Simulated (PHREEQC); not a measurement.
PHREEQC input (ion-association model, wateq4f.dat):

```
SOLUTION 1
  temp 80
  units mol/kgw
  pH 7 charge
  N(5) 0.6
  Cu(2) 0.3
  B 7.6e-05
  F 0.000304
  S(6) 0.00073
  Na 0.00146
END
```

Output (species under 1e-08 mol/kgw left out):

```
Initial solution 1.

-----------------------------Solution composition------------------------------

	Elements           Molality       Moles

	B                 7.600e-05   7.600e-05
	Cu(2)             3.000e-01   3.000e-01
	F                 3.040e-04   3.040e-04
	N(5)              6.000e-01   6.000e-01
	Na                1.460e-03   1.460e-03
	S(6)              7.300e-04   7.300e-04

----------------------------Description of solution----------------------------

                                       pH  =   3.355      Charge balance
                                       pe  =   4.000
                        Activity of water  =   0.985
                 Ionic strength (mol/kgw)  =   9.001e-01
                       Mass of water (kg)  =   1.000e+00
                 Total alkalinity (eq/kg)  =  -3.040e-04
                       Temperature (°C)  =  80.00
                  Electrical balance (eq)  =  -2.243e-16
 Percent error, 100*(Cat-|An|)/(Cat+|An|)  =  -0.00
                               Iterations  =   9
                                  Total H  = 1.110138e+02
                                  Total O  = 5.730977e+01

----------------------------Distribution of species----------------------------

                                               Log       Log       Log    mole V
   Species          Molality    Activity  Molality  Activity     Gamma  cm³/mol

   H+              6.089e-04   4.417e-04    -3.215    -3.355    -0.139      0.00
   H2O             5.551e+01   9.847e-01     1.744    -0.007     0.000     18.54
B             7.600e-05
   H3BO3           7.598e-05   9.347e-05    -4.119    -4.029     0.090     (0)
   BF2(OH)2-       1.728e-08   8.647e-09    -7.762    -8.063    -0.301     (0)
Cu(2)         3.000e-01
   Cu+2            2.990e-01   5.429e-02    -0.524    -1.265    -0.741     (0)
   CuSO4           4.509e-04   5.547e-04    -3.346    -3.256     0.090     (0)
   Cu2(OH)2+2      2.015e-04   6.442e-05    -3.696    -4.191    -0.495     (0)
   CuF+            1.131e-04   8.501e-05    -3.947    -4.071    -0.124     (0)
   CuOH+           2.090e-06   1.210e-06    -5.680    -5.917    -0.237     (0)
F             3.040e-04
   CuF+            1.131e-04   8.501e-05    -3.947    -4.071    -0.124     (0)
   F-              1.012e-04   5.621e-05    -3.995    -4.250    -0.255     (0)
   HF              8.960e-05   1.102e-04    -4.048    -3.958     0.090     (0)
   HF2-            4.780e-08   2.656e-08    -7.321    -7.576    -0.255     (0)
   NaF             2.596e-08   3.193e-08    -7.586    -7.496     0.090     (0)
   BF2(OH)2-       1.728e-08   8.647e-09    -7.762    -8.063    -0.301     (0)
N(5)          6.000e-01
   NO3-            6.000e-01   3.177e-01    -0.222    -0.498    -0.276     (0)
Na            1.460e-03
   Na+             1.460e-03   9.873e-04    -2.836    -3.006    -0.170     (0)
   NaSO4-          3.807e-07   2.412e-07    -6.419    -6.618    -0.198     (0)
   NaF             2.596e-08   3.193e-08    -7.586    -7.496     0.090     (0)
S(6)          7.300e-04
   CuSO4           4.509e-04   5.547e-04    -3.346    -3.256     0.090     (0)
   SO4-2           2.681e-04   3.631e-05    -3.572    -4.440    -0.868     (0)
   HSO4-           1.065e-05   6.390e-06    -4.973    -5.194    -0.222     (0)
   NaSO4-          3.807e-07   2.412e-07    -6.419    -6.618    -0.198     (0)

------------------------------Saturation indices-------------------------------

  Phase               SI** log IAP   log K(353 K,   1 atm)

  Antlerite        -3.13      5.16    8.29  Cu3(OH)4SO4
  Brochantite      -4.75     10.59   15.34  Cu4(OH)6SO4
  Chalcanthite     -3.26     -5.74   -2.48  CuSO4:5H2O
  Cu(OH)2          -1.47      5.43    6.90  Cu(OH)2
  Cu2(OH)3NO3      -0.24      7.02    7.26  Cu2(OH)3NO3
  CuF2             -7.63     -9.77   -2.14  CuF2
  CuF2:2H2O        -4.81     -9.78   -4.97  CuF2:2H2O
  CuOCuSO4         -7.74     -0.27    7.47  CuO:CuSO4
  CuSO4            -6.64     -5.71    0.94  CuSO4
  H2(g)           -14.71    -18.06   -3.35  H2
  H2O(g)           -0.32     -0.01    0.31  H2O
  Langite          -1.69     10.58   12.27  Cu4(OH)6SO4:H2O
  Mirabilite      -11.57    -10.52    1.05  Na2SO4:10H2O
  O2(g)           -38.18    -41.29   -3.11  O2
  Tenorite         -0.44      5.44    5.88  CuO
  Thenardite      -10.21    -10.45   -0.24  Na2SO4

**For a gas, SI = log10(fugacity). Fugacity = pressure * phi / 1 atm.
  For ideal gases, phi = 1.
```

Precipitation was switched off in this run. Ionic strength above about 0.7 mol/kgw puts this run outside the model's range. Species that the database lacks are ignored. Constants without temperature data keep their 25 °C values here. Real BF4- forms and hydrolyses slowly; the run takes it at equilibrium. Rows of some solids may be left out of the saturation table. The pe isn't typed and stays at its default of 4, so the indices of metals, sulfur and redox gases mean little. Solids whose constants lack an enthalpy keep their 25 °C log K in the table.
